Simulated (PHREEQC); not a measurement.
Part of a PHREEQC output (ion-association model, wateq4f.dat) (species under 1e-09 mol/kgw left out):

```
Initial solution 1.

-----------------------------Solution composition------------------------------

	Elements           Molality       Moles

	Cl                3.700e-03   3.700e-03
	Na                2.370e-02   2.370e-02
	Se(4)             1.000e-02   1.000e-02

----------------------------Description of solution----------------------------

                                       pH  =  10.097      Charge balance
                                       pe  =   4.000
                        Activity of water  =   0.999
                 Ionic strength (mol/kgw)  =   3.355e-02
                       Mass of water (kg)  =   1.000e+00
                 Total alkalinity (eq/kg)  =  -4.093e-15
                       Temperature (°C)  =  25.00
                  Electrical balance (eq)  =  -4.370e-14
 Percent error, 100*(Cat-|An|)/(Cat+|An|)  =  -0.00
                               Iterations  =   8
                                  Total H  = 1.110127e+02
                                  Total O  = 5.553637e+01

----------------------------Distribution of species----------------------------

                                               Log       Log       Log    mole V
   Species          Molality    Activity  Molality  Activity     Gamma  cm³/mol

   OH-             1.495e-04   1.252e-04    -3.825    -3.902    -0.077     (0)
   H2O             5.551e+01   9.994e-01     1.744    -0.000     0.000     18.07
Cl            3.700e-03
   Cl-             3.700e-03   3.101e-03    -2.432    -2.508    -0.077     (0)
Na            2.370e-02
   Na+             2.370e-02   2.004e-02    -1.625    -1.698    -0.073     (0)
Se(4)         1.000e-02
   SeO3-2          9.850e-03   4.991e-03    -2.007    -2.302    -0.295     (0)
   HSeO3-          1.495e-04   1.261e-04    -3.825    -3.899    -0.074     (0)

------------------------------Saturation indices-------------------------------

  Phase               SI** log IAP   log K(298 K,   1 atm)

  H2(g)           -28.19    -31.34   -3.15  H2
  H2O(g)           -1.51     -0.00    1.51  H2O
  Halite           -5.79     -4.21    1.58  NaCl
  O2(g)           -26.80    -29.69   -2.89  O2
  SeO2            -14.12    -22.50   -8.38  SeO2

**For a gas, SI = log10(fugacity). Fugacity = pressure * phi / 1 atm.
  For ideal gases, phi = 1.
```

Task: What share of the Se does its main species hold, and what mean charge does dissolved Se carry?

Result: SeO3-2 holds 99 % of the Se; over all its species the charge per Se is -1.99.

This is a speciation only: nothing precipitates in the calculation. Rows of some solids may be left out of the saturation table. The pe isn't typed and stays at its default of 4, so the indices of metals, sulfur and redox gases mean little.
